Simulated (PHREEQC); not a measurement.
PHREEQC input (Pitzer model, pitzer.dat):

```
SOLUTION 1
  temp 20
  units mol/kgw
  pH 7 charge
  Cl 2.2
  Ca 1.1
  B 0.04
  Na 0.02
END
```

Output (species under 1e-12 mol/kgw left out):

```
Initial solution 1.

-----------------------------Solution composition------------------------------

	Elements           Molality       Moles

	B                 4.000e-02   4.000e-02
	Ca                1.100e+00   1.100e+00
	Cl                2.200e+00   2.200e+00
	Na                2.000e-02   2.000e-02

----------------------------Description of solution----------------------------

                                       pH  =   7.595      Charge balance
                                       pe  =   4.000
    Specific Conductance (µS/cm,  20°C)  = 89662
                        Density (g/cm³)  =   1.09425
                               Volume (L)  =   1.02842
                        Activity of water  =   0.937
                 Ionic strength (mol/kgw)  =   3.290e+00
                       Mass of water (kg)  =   1.000e+00
                 Total alkalinity (eq/kg)  =   2.000e-02
                       Temperature (°C)  =  20.00
                  Electrical balance (eq)  =   1.133e-11
 Percent error, 100*(Cat-|An|)/(Cat+|An|)  =   0.00
                               Iterations  =  18
                         Gamma iterations  =   5
                      Osmotic coefficient  =   1.08354
                         Density of water  =   0.99820
                                  Total H  = 1.111515e+02
                                  Total O  = 5.564574e+01

----------------------------Distribution of species----------------------------

                                                    MacInnes  MacInnes
                                MacInnes       Log       Log       Log    mole V
   Species          Molality    Activity  Molality  Activity     Gamma  cm³/mol

   OH-             3.050e-06   2.526e-07    -5.516    -6.598    -1.082      0.86
   H+              1.548e-08   2.539e-08    -7.810    -7.595     0.215      0.00
   H2O             5.551e+01   9.368e-01     1.744    -0.028     0.000     18.05
B             4.000e-02
   B(OH)3          1.972e-02   2.932e-02    -1.705    -1.533     0.172     38.83
   CaB(OH)4+       1.519e-02   1.369e-02    -1.818    -1.864    -0.045     (0)
   B(OH)4-         4.634e-03   6.238e-04    -2.334    -3.205    -0.871     (0)
   B3O3(OH)4-      1.120e-04   3.352e-05    -3.951    -4.475    -0.524     (0)
   B4O5(OH)4-2     2.899e-05   1.024e-07    -4.538    -6.990    -2.452     (0)
Ca            1.100e+00
   Ca+2            1.085e+00   4.913e-01     0.035    -0.309    -0.344    -15.60
   CaB(OH)4+       1.519e-02   1.369e-02    -1.818    -1.864    -0.045     (0)
Cl            2.200e+00
   Cl-             2.200e+00   1.243e+00     0.342     0.095    -0.248     19.44
Na            2.000e-02
   Na+             2.000e-02   2.018e-02    -1.699    -1.695     0.004      0.41

------------------------------Saturation indices-------------------------------

  Phase               SI** log IAP   log K(293 K,   1 atm)

  Borax            -6.94      5.53   12.46  Na2(B4O5(OH)4):8H2O
  Boric_acid,s     -1.50     -1.53   -0.03  B(OH)3
  H2O(g)           -1.66     -0.03    1.63  H2O
  Halite           -3.17     -1.60    1.57  NaCl
  NaB5O8:5H2O      -7.60     -1.71    5.89  NaB5O8:5H2O
  NaBO2:4H2O       -5.29      4.28    9.57  NaBO2:4H2O
  Portlandite      -8.31    -13.50   -5.19  Ca(OH)2

**For a gas, SI = log10(fugacity). Fugacity = pressure * phi / 1 atm.
  For ideal gases, phi = 1.
```

This is a speciation only: nothing precipitates in the calculation. Species that the database lacks are ignored. In brines, pH and single-ion activities rest on the MacInnes convention. Rows of some solids may be left out of the saturation table. The pe isn't typed and stays at its default of 4, so the indices of metals, sulfur and redox gases mean little.
